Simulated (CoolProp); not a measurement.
A single-stage vapour-compression cycle with the fluid: evaporating at 319.15 K (dew point), condensing at 376.15 K (bubble point), superheat 8 K, subcooling 0 K, compressor efficiency 0.8, no pressure losses. The same conditions are run with several fluids, on thermodynamics alone (safety and materials aside).

Values from CoolProp's reference Helmholtz-energy equation of state of each fluid (acetone: Lemmon 2006; neopentane: Lemmon 2006; R11: Jacobsen 1992; R1233zd(E): Akasaka 2022; propyne: Polt 1992; cyclopropane: Polt 1992). The equations of Platzer and Polt are older, rougher fits.

```
fluid         cooling COP  pressure ratio  discharge temperature (K)  refrigerating effect (kJ/kg)  volumetric capacity (kJ/m³)
------------  -----------  --------------  -------------------------  ----------------------------  ---------------------------
acetone              3.76            5.67                      405.3                           [?]                          618
neopentane           2.78             [?]                      376.2                           149                         1390
R11                  3.56            4.19                      394.4                           [?]                         1390
R1233zd(E)           3.21            4.28                      382.1                           112                         1510
propyne              2.98             [?]                      404.3                           273                         4830
cyclopropane         2.83            3.13                      399.1                           220                         5010
```

Fill in the missing entries.


- acetone, refrigerating effect (kJ/kg): 393
- neopentane, pressure ratio: 3.72
- R11, refrigerating effect (kJ/kg): 124
- propyne, pressure ratio: 3.44

The compression ends wet for: neopentane.
